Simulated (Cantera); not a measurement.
Source: NASA polynomial tables (part measured, part estimated), evaluated in Cantera. Values are per mole of reaction as written; species without (g) are pure solids or liquids, kept so even where they would boil at 1 bar.

Q: Between 575 and 1175 K, where is each reaction favourable under standard conditions?
- 6 H(g) + 4 N(g) + 2 Cr₂O₃ ⇌ 4 CrN + 3 H₂O₂(g)

A: 
- 6 H(g) + 4 N(g) + 2 Cr₂O₃ ⇌ 4 CrN + 3 H₂O₂(g): ΔG° is -1446 kJ at 575 K and -1023 kJ at 1175 K; it stays negative (K > 1). ΔH° is -1876 kJ and ΔS° -726 J/K at 1175 K.
